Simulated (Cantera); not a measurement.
A Cantera script and what it prints.

```python
import numpy as np
import cantera as ct

gas_names = """
    C CH CH2 CH3 CH2OH CH3O CH4 CH3OH CO CO2 COOH C2 C2H CHCO,ketyl C2H2,acetylene C2H2,vinylidene
    CH2CO,ketene C2H3,vinyl CH3CO,acetyl C2H4 C2H4O,ethylen CH3CHO,ethanal CH3COOH (HCOOH)2 C2H5 C2H6
    CH3OCH3 C2H5OH C2O C3 C3H3,propargyl C3H4,allene C3H4,propyne C3H4,cyclo- C3H5,allyl C3H6,propylene
    C3H6,cyclo- C3H6O C3H7,n-propyl C3H7,i-propyl C3H8 C3H8O,1propanol C3H8O,2propanol C3O2 C4 C4H2
    C4H4,1,3-cyclo- C4H6,butadiene C4H6,2-butyne C4H6,cyclo- C4H8,1-butene C4H8,cis2-buten
    C4H8,tr2-butene C4H8,isobutene C4H8,cyclo- (CH3COOH)2 C4H9,n-butyl C4H9,i-butyl C4H9,s-butyl
    C4H9,t-butyl C4H10,isobutane C4H10,n-butane C5 C5H6,1,3cyclo- C5H8,cyclo- C5H10,1-pentene
    C5H10,cyclo- C5H11,pentyl C5H11,t-pentyl C5H12,n-pentane C5H12,i-pentane CH3C(CH3)2CH3 C6H2
    C6H5,phenyl C6H5O,phenoxy C6H6 C6H5OH,phenol C6H10,cyclo- C6H12,1-hexene C6H12,cyclo- C6H13,n-hexyl
    C7H7,benzyl C7H8 C7H8O,cresol C7H14,1-heptene C7H15,n-heptyl C7H16,n-heptane C8H8,styrene
    C8H10,ethylbenz C8H16,1-octene C8H17,n-octyl C8H18,isooctane C8H18,n-octane C9H19,n-nonyl
    C10H8,naphthale C10H21,n-decyl C12H9,o-bipheny C12H10,bipheny H HCO HO2 H2 HCHO,formaldehy HCOOH H2O
    H2O2 O OH O2 O3 Si SiC SiC2 SiC4H12 SiH SiH2 SiH3 SiH4 SiO SiO2 Si2 Si2C Si3
""".split()
cond_names = """
    C(gr) C6H6(L) C7H8(L) C8H18(L),n-octa H2O(s) H2O(L) Si(cr) Si(L) SiC(b) SiO2(Lqz) SiO2(hqz) SiO2(L)
""".split()


def load(file, names, dense=False):
    # The tables refer to 1 bar. Condensed volumes are neglected.
    table = {s.name: s for s in ct.Species.list_from_file(file)}
    out = []
    for n in names:
        d = dict(table[n].input_data)
        d["thermo"] = dict(d["thermo"], **{"reference-pressure": 1e5})
        if dense:
            d["equation-of-state"] = {"model": "constant-volume", "density": "1e6 g/cm^3"}
        out.append(ct.Species.from_dict(d))
    return out


gas = ct.Solution(thermo="ideal-gas", species=load("nasa_gas.yaml", gas_names))
cond = {s.name: ct.Solution(thermo="fixed-stoichiometry", species=[s], name=s.name)
        for s in load("nasa_condensed.yaml", cond_names, dense=True)}
atoms = {
    'SiC': {'Si': 1, 'C': 1},
    'O2': {'O': 2},
    'H2': {'H': 2},
}
top_T = {'C(gr)': 4500, 'SiC(b)': 3050}  # K; cautious upper limits of use, not melting points


def equilibrate(T, P, feed):
    n = {}
    for name, mol in feed.items():
        for a, k in atoms[name].items():
            n[a] = n.get(a, 0.0) + k * mol
    gas.TPX = T, P, n
    mass = sum(n.values()) * gas.mean_molecular_weight
    gas.equilibrate("TP")
    valid = [c for c in cond.values() if c.min_temp <= T <= top_T.get(c.name, c.max_temp)]
    mix = ct.Mixture([(gas, mass / gas.mean_molecular_weight)] + [(c, 0.0) for c in valid])
    mix.T, mix.P = T, P
    mix.equilibrate("TP", solver="vcs", rtol=1e-11, max_steps=5000)
    return mix


results = []
feed = {'SiC': 1, 'O2': 2.4, 'H2': 69}  # mol
for P in [0.1, 1.5, 22, 320, 4600, 68000, 1000000]:
    for T in [925, 1025, 1125, 1225, 1325, 1425, 1525, 1625, 1725, 1825, 1925, 2025]:
        mix = equilibrate(T, P, feed)
        results.append((T, P, feed, dict(zip(mix.species_names, mix.species_moles))))

for T, P, feed, n in results:
    print(f"{T:7g} {P:10.4g}  " + (" + ".join(c for c in cond_names if n.get(c, 0) > 1e-12) or "gas only"))
```

Result:

```
    925        0.1  SiO2(hqz)
   1025        0.1  SiO2(hqz)
   1125        0.1  SiO2(hqz)
   1225        0.1  SiO2(hqz)
   1325        0.1  SiO2(hqz)
   1425        0.1  SiO2(hqz)
   1525        0.1  gas only
   1625        0.1  gas only
   1725        0.1  gas only
   1825        0.1  gas only
   1925        0.1  gas only
   2025        0.1  gas only
    925        1.5  SiO2(hqz)
   1025        1.5  SiO2(hqz)
   1125        1.5  SiO2(hqz)
   1225        1.5  SiO2(hqz)
   1325        1.5  SiO2(hqz)
   1425        1.5  SiO2(hqz)
   1525        1.5  SiO2(hqz)
   1625        1.5  gas only
   1725        1.5  gas only
   1825        1.5  gas only
   1925        1.5  gas only
   2025        1.5  gas only
    925         22  SiO2(hqz)
   1025         22  SiO2(hqz)
   1125         22  SiO2(hqz)
   1225         22  SiO2(hqz)
   1325         22  SiO2(hqz)
   1425         22  SiO2(hqz)
   1525         22  SiO2(hqz)
   1625         22  SiO2(hqz)
   1725         22  gas only
   1825         22  gas only
   1925         22  gas only
   2025         22  gas only
    925        320  SiO2(hqz)
   1025        320  SiO2(hqz)
   1125        320  SiO2(hqz)
   1225        320  SiO2(hqz)
   1325        320  SiO2(hqz)
   1425        320  SiO2(hqz)
   1525        320  SiO2(hqz)
   1625        320  SiO2(hqz)
   1725        320  SiO2(L)
   1825        320  gas only
   1925        320  gas only
   2025        320  gas only
    925       4600  SiO2(hqz)
   1025       4600  SiO2(hqz)
   1125       4600  SiO2(hqz)
   1225       4600  SiO2(hqz)
   1325       4600  SiO2(hqz)
   1425       4600  SiO2(hqz)
   1525       4600  SiO2(hqz)
   1625       4600  SiO2(hqz)
   1725       4600  SiO2(L)
   1825       4600  SiO2(L)
   1925       4600  SiO2(L)
   2025       4600  gas only
    925    6.8e+04  SiO2(hqz)
   1025    6.8e+04  SiO2(hqz)
   1125    6.8e+04  SiO2(hqz)
   1225    6.8e+04  SiO2(hqz)
   1325    6.8e+04  SiO2(hqz)
   1425    6.8e+04  SiO2(hqz)
   1525    6.8e+04  SiO2(hqz)
   1625    6.8e+04  SiO2(hqz)
   1725    6.8e+04  SiO2(L)
   1825    6.8e+04  SiO2(L)
   1925    6.8e+04  SiO2(L)
   2025    6.8e+04  SiO2(L)
    925      1e+06  SiO2(hqz)
   1025      1e+06  SiO2(hqz)
   1125      1e+06  SiO2(hqz)
   1225      1e+06  SiO2(hqz)
   1325      1e+06  SiO2(hqz)
   1425      1e+06  SiO2(hqz)
   1525      1e+06  SiO2(hqz)
   1625      1e+06  SiO2(hqz)
   1725      1e+06  SiO2(L)
   1825      1e+06  SiO2(L)
   1925      1e+06  SiO2(L)
   2025      1e+06  SiO2(L)
```

Equilibrium computed with Cantera from the NASA thermochemical tables; the gas is ideal and each condensed phase is pure. The tables hold silica as quartz up to 1696 K and as liquid above; real silica turns to tridymite and cristobalite and melts near 1996 K.
